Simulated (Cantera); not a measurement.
Cantera run:

```python
import numpy as np
import cantera as ct

gas_names = """
    Br Br2 H HBr H2 Si SiBr SiBr2 SiBr3 SiBr4 SiH SiHBr3 SiH2 SiH2Br2 SiH3 SiH3Br SiH4 Si2 Si3
""".split()
cond_names = """
    Br2(cr) Br2(L) Si(cr) Si(L)
""".split()


# ... load() reads the species with a 1 bar reference pressure and builds the phases ...
atoms = {
    'Si': {'Si': 1},
    'HBr': {'H': 1, 'Br': 1},
}
top_T = {}  # K; cautious upper limits of use, not melting points


# ... equilibrate(T, P, feed) seeds the gas with the atoms and calls Mixture.equilibrate('TP', solver="vcs", rtol=1e-11, max_steps=5000) ...
results = []
feed = {'Si': 1, 'HBr': 2.8}  # mol
P = 14  # Pa
for T in [600, 700, 800, 900, 1000, 1100, 1200, 1300, 1400, 1500]:
    mix = equilibrate(T, P, feed)
    results.append((T, P, feed, dict(zip(mix.species_names, mix.species_moles))))
    x = sorted(zip(gas.X, gas.species_names), reverse=True)
    print(f"T = {T:g} K  P = {P:g} Pa  gas = {mix.phase_moles(0):.4g} mol")
    print("   x: " + "  ".join(f"{s} {v:.3e}" for v, s in x if v > 0.001))
    print("   condensed (mol): " + ("  ".join(f"{mix.phase(i).name} {mix.phase_moles(i):.4g}"
          for i in range(1, mix.n_phases) if mix.phase_moles(i) > 1e-12) or "none"))
```

Output:

```
T = 600 K  P = 14 Pa  gas = 2.099 mol
   x: H2 6.650e-01  SiBr4 3.313e-01  SiHBr3 2.483e-03  HBr 1.234e-03
   condensed (mol): Si(cr) 0.2993
T = 700 K  P = 14 Pa  gas = 2.103 mol
   x: H2 6.603e-01  SiBr4 3.286e-01  HBr 8.046e-03  SiHBr3 2.924e-03
   condensed (mol): Si(cr) 0.3026
T = 800 K  P = 14 Pa  gas = 2.116 mol
   x: H2 6.439e-01  SiBr4 3.196e-01  HBr 3.203e-02  SiHBr3 3.194e-03
   condensed (mol): Si(cr) 0.3141
T = 900 K  P = 14 Pa  gas = 2.159 mol
   x: H2 6.020e-01  SiBr4 2.923e-01  HBr 8.946e-02  SiBr2 1.077e-02  SiHBr3 3.161e-03  SiBr3 2.332e-03
   condensed (mol): Si(cr) 0.3337
T = 1000 K  P = 14 Pa  gas = 2.287 mol
   x: H2 5.194e-01  SiBr4 2.178e-01  HBr 1.828e-01  SiBr2 6.949e-02  SiBr3 7.844e-03  SiHBr3 2.526e-03
   condensed (mol): Si(cr) 0.3192
T = 1100 K  P = 14 Pa  gas = 2.562 mol
   x: H2 4.152e-01  HBr 2.612e-01  SiBr2 2.237e-01  SiBr4 8.559e-02  SiBr3 1.252e-02  SiHBr3 1.186e-03
   condensed (mol): Si(cr) 0.1724
T = 1200 K  P = 14 Pa  gas = 2.758 mol
   x: H2 3.707e-01  SiBr2 3.320e-01  HBr 2.735e-01  SiBr4 1.255e-02  SiBr3 7.820e-03  Br 3.103e-03
   condensed (mol): Si(cr) 0.02725
T = 1300 K  P = 14 Pa  gas = 2.805 mol
   x: H2 3.649e-01  SiBr2 3.513e-01  HBr 2.685e-01  Br 9.990e-03  SiBr3 3.626e-03  SiBr4 1.557e-03
   condensed (mol): none
T = 1400 K  P = 14 Pa  gas = 2.834 mol
   x: H2 3.667e-01  SiBr2 3.506e-01  HBr 2.543e-01  Br 2.602e-02  SiBr3 1.708e-03
   condensed (mol): none
T = 1500 K  P = 14 Pa  gas = 2.882 mol
   x: H2 3.713e-01  SiBr2 3.419e-01  HBr 2.280e-01  Br 5.595e-02
   condensed (mol): Si(cr) 0.008907
```

Method: chemical equilibrium by Gibbs-energy minimisation in Cantera with the NASA 1993 tables (ideal gas, pure condensed phases). The tables' values for SiBr3, SiBr are old estimates; treat these amounts as uncertain.
